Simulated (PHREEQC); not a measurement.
Predominance of S at 10 °C: total S 0.005 mol/kgw, in an inert sodium salt; pH is set by adding NaOH or an inert acid, and the ionic strength runs from 0.12 to 0.24 mol/kgw over the map. No CO2 enters from the air. The second axis is pe, inside the stability field of water, with full redox equilibrium. Solids allowed: Mirabilite, Sulfur. Others were left out. The polysulfide entries of wateq4f.dat were taken out for this run. Each point names the form that holds most of the S.

Model: ion-association model, wateq4f.dat, run in PHREEQC.

Problem. At pe = -9, how does the predominant form change with pH (grid from 10 to 13, step 1)?

Solution. HS- at pH 10 to 11; SO4-2 at pH 12 to 13.

Problem. At pe = 0, how does the predominant form change with pH (grid from 1 to 13, step 1)?

Solution. H2S (aq) at pH 1 to 3; Sulfur (solid) at pH 4; SO4-2 at pH 5 to 13.

Phases and species missing from the database can't appear, and slow reactions may keep a real system off this map. Constants without temperature data keep their 25 °C values here.
